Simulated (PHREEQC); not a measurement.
**Spent oxide etchant: speciation**

A solution holds 0.035 mol/kgw HF, 0.0099 mol/kgw (NH4)2SiF6, 0.002 mol/kgw H3PO4 and 0.0047 mol/kgw H2SO4, at 25 °C. It is in equilibrium with CO2 at log p = -1 (atm). Otherwise closed; pH follows from the charge balance.

Model: ion-association model, phreeqc.dat, run in PHREEQC.

| Quantity | Result |
|---|---|
| pH | 2.00 |
| ionic strength | 0.0438 mol/kgw |
| total alkalinity | -86.0 meq/kg |

| species | molality | activity | log γ |
|---|---|---|---|
| HF | 0.0318 | 0.0321 | 0.004 |
| NH4+ | 0.0195 | 0.0158 | -0.091 |
| H+ | 0.0117 | 0.0100 | -0.066 |
| SiF6-2 | 0.00990 | 0.00476 | -0.318 |
| CO2 | 0.00337 | 0.00340 | 0.004 |
| SO4-2 | 0.00280 | 0.00134 | -0.320 |
| F- | 0.00261 | 0.00214 | -0.086 |
| HSO4- | 0.00157 | 0.00130 | -0.082 |
| H3PO4 | 0.00110 | 0.00111 | 0.004 |
| H2PO4- | 0.000901 | 0.000753 | -0.078 |
| NH4SO4- | 0.000329 | 0.000273 | -0.082 |
| HF2- | 0.000317 | 0.000263 | -0.082 |
| (CO2)2 | 2.10e-7 | 2.12e-7 | 0.004 |
| HCO3- | 1.81e-7 | 1.51e-7 | -0.078 |

This is a speciation only: nothing precipitates in the calculation. SiF6-2 is the database's only silicon fluoride.
